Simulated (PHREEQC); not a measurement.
## Alkaline etch or developer

Solution (25 °C): 87 mmol/kgw NaOH and 13 mmol/kgw CO2. Closed to the air; pH follows from the charge balance.

Computed with PHREEQC (ion-association model, wateq4f.dat).

Question: Give the saturation index SI = log(IAP/K) of Natron (Na2CO3:10H2O), Nahcolite (NaHCO3), before anything precipitates. Which could form?

Answer: Natron -3.57; Nahcolite -5.48. All of them are undersaturated. (pH 12.67.)
